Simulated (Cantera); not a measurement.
A perfectly stirred reactor is fed with C2H4 : O2 : N2 = 1 : 3.95 : 11.8 (molar parts), at 7.00 bar; it is adiabatic with a 548 K inlet, and is followed from long to short residence time, starting on the burning branch (τ in s: 0.021, 0.012, 0.0074, 0.0044, 0.0026, 0.0016, 0.00092, 0.00055, 0.00033, 0.00019, 0.00012, 6.9e-05, 4.1e-05).

Model: GRI-Mech 3.0 (53 species, 325 reactions), integrated in Cantera. GRI-Mech 3.0 was tuned for natural gas; its chemistry of ethylene as a main component is partial and can be far from experiment.

Task: What does this change do: O2 3.95 to 3 parts?

Result: 
```json
[
 {"quantity": "blow-out, bracketed by the residence times tried", "before": "burning at 41.0 µs, the shortest tried", "after": "burning at 41.0 µs, the shortest tried"},
 {"quantity": "x(C2H4) at τ = 21.0 ms", "before": "5.58e-7", "after": "7.15e-7"},
 {"quantity": "x(O2) at τ = 21.0 ms", "before": "0.0539", "after": "0.00806"},
 {"quantity": "x(CH4) at τ = 21.0 ms", "before": "1.51e-8", "after": "5.59e-8"},
 {"quantity": "x(CH2) at τ = 21.0 ms", "before": "2.50e-8", "after": "6.81e-8"},
 {"quantity": "x(H2O) at τ = 21.0 ms", "before": "0.114", "after": "0.119"},
 {"quantity": "x(C2H4) at τ = 0.920 ms", "before": "1.06e-5", "after": "1.22e-5"},
 {"quantity": "x(O2) at τ = 0.920 ms", "before": "0.0580", "after": "0.0120"},
 {"quantity": "x(CH4) at τ = 0.920 ms", "before": "2.63e-7", "after": "6.65e-7"},
 {"quantity": "x(CH2) at τ = 0.920 ms", "before": "5.15e-7", "after": "1.18e-6"},
 {"quantity": "x(H2O) at τ = 0.920 ms", "before": "0.113", "after": "0.116"}
]
```
